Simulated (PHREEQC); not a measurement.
0.014 g of hydrous ferric oxide (600 m²/g; 0.2 weak and 0.005 strong sites per Fe, Dzombak-Morel constants, diffuse double layer) in 1 kg of water with 0.005 mol/kgw of an inert sodium salt and 0.0076 mmol/kgw NaAsO2, at 25 °C; the pH is set by adding NaOH or the inert anion's acid. The system is closed to oxygen. The system is closed to CO2. Precipitation was switched off in this run.

The series has 17 steps of pH, from 4 to 12.

Equilibrium calculation in PHREEQC: ion-association model, wateq4f.dat.

Problem. Near which pH is half of the As sorbed, and on which side is more sorbed?

Solution. Near pH 9.7, with more sorbed at lower pH.
